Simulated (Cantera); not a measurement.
# Silicon oxide and oxynitride deposition: SiH₄ + CO₂ + N₂

Input: 1 mol SiH₄, a varied amount of CO₂, 57 mol N₂, equilibrated at 14.3 Torr.

Method: chemical equilibrium by Gibbs-energy minimisation in Cantera with the NASA 1993 tables (ideal gas, pure condensed phases). Candidate condensed phases: C, C₆H₆, C₇H₈, C₈H₁₈, H₂O, Si, SiC, SiO₂, Si₂N₂O, Si₃N₄; 151 gas species. N₂ is the only nitrogen source here; it is nearly inert below about 1500 K, so the nitride shown seldom forms there in practice. Mutual solubility and eutectic melting of coexisting phases are not modelled. The tables hold silica as quartz up to 1696 K and as liquid above; real silica turns to tridymite and cristobalite and melts near 1996 K. Equilibrium is a limit: real reactors are often held back by kinetics, nucleation or transport.

Stable condensed phases:

```
T in °C \ n(CO₂) in mol
         1.1 1.4 1.9 2.6 3.4 4.6 6.2 8.3  11  15  20  27
   1802    A   A   A   B   B   B   B   B   B   B   B   B
   1752    A   A   B   B   B   B   B   B   B   B   B   B
   1702    A   B   B   B   B   B   B   B   B   B   B   B
   1652    A   B   B   B   B   B   B   B   B   B   B   B
   1602    B   B   B   B   B   B   B   B   B   B   B   B
   1552    B   B   B   B   B   B   B   B   B   B   B   B
   1502    B   B   B   B   B   B   B   B   B   B   B   B
   1452    B   B   B   B   B   B   B   B   B   B   B   B
   1402    B   B   B   B   B   B   B   B   B   B   B   B
   1352    C   C   B   B   B   B   B   B   B   B   B   B
   1302    C   C   B   B   B   B   B   B   B   B   B   B
   1252    C   C   C   B   B   B   B   B   B   B   B   B
   1202    C   C   C   B   B   B   B   B   B   B   B   B
```

A: gas only; B: SiO₂; C: SiO₂ + Si₂N₂O.
